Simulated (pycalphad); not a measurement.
An equivalent pycalphad script:

```python
from pycalphad import Database, equilibrium, calculate, variables as v
import numpy as np
db = Database('COST507.tdb')
comps = ['AL', 'SI', 'C', 'VA']
phases = ['AL4C3', 'AL4SIC4', 'AL8SIC7', 'CSI', 'DIAMOND_A4', 'FCC_A1', 'GRAPHITE', 'LIQUID']
eq = equilibrium(db, comps, phases, {v.X('SI'): 0.076, v.X('C'): 0.0471, v.T: np.arange(1850, 499, -25), v.P: 101325, v.N: 1}, output=['HM', 'SM'])
```

CALPHAD calculation (pycalphad, COST 507 light-alloy database (1999)), 1 atm. The database dates from 1999; later assessments differ in places, in temperatures and in the compounds included. Amounts are mole fractions of atoms.

Results at three of the temperatures:

```
T = 1700.00 K, P = 101325 Pa, N = 1 mol of atoms
G = -101327 J/mol, H = 49535 J/mol, S = 88.74 J/(mol K)  (SER reference)
chemical potentials (J/mol): Al -101959, Si -115424, C -66806
phase             fraction      x(Al)      x(Si)       x(C)
LIQUID              0.8925     0.9142     0.0846     0.0011
AL4C3               0.1075     0.5670     0.0045     0.4286
```

```
T = 1550.00 K, P = 101325 Pa, N = 1 mol of atoms
G = -88237 J/mol, H = 44698 J/mol, S = 85.76 J/(mol K)  (SER reference)
chemical potentials (J/mol): Al -88482, Si -98723, C -66765
phase             fraction      x(Al)      x(Si)       x(C)
LIQUID              0.8905     0.9150     0.0848   0.000205
AL4C3               0.1095     0.5673     0.0042     0.4286
```

```
T = 500.00 K, P = 101325 Pa, N = 1 mol of atoms
G = -17931 J/mol, H = 1352 J/mol, S = 38.57 J/(mol K)  (SER reference)
chemical potentials (J/mol): Al -15579, Si -10615, C -73517
phase             fraction      x(Al)      x(Si)       x(C)
FCC_A1              0.8232     0.9999   0.000131      1e-14
AL8SIC7             0.1077     0.5000     0.0625     0.4375
DIAMOND_A4          0.0692   1.22e-11     1.0000      1e-14
```

Changes of the phase set, refined by bisection:

```tsv
T (K)	phases above	phases below
1487.3	AL4C3 + LIQUID	AL4C3 + AL8SIC7 + LIQUID
1446.8	AL4C3 + AL8SIC7 + LIQUID	AL8SIC7 + LIQUID
882.5	AL8SIC7 + LIQUID	AL8SIC7 + FCC_A1 + LIQUID
877.7	AL8SIC7 + FCC_A1 + LIQUID	AL4SIC4 + FCC_A1 + LIQUID
850.1	AL4SIC4 + FCC_A1 + LIQUID	AL4SIC4 + DIAMOND_A4 + FCC_A1
698 ± 1	AL4SIC4 + DIAMOND_A4 + FCC_A1	AL8SIC7 + DIAMOND_A4 + FCC_A1
```

Database names, with the compositions (at.%) that they take in these runs: AL4C3: Al 57 C 43; AL8SIC7: Al 50 C 44 Si 6; AL4SIC4: Al 44 C 44 Si 11. FCC_A1 is fcc; DIAMOND_A4 is diamond (Si).
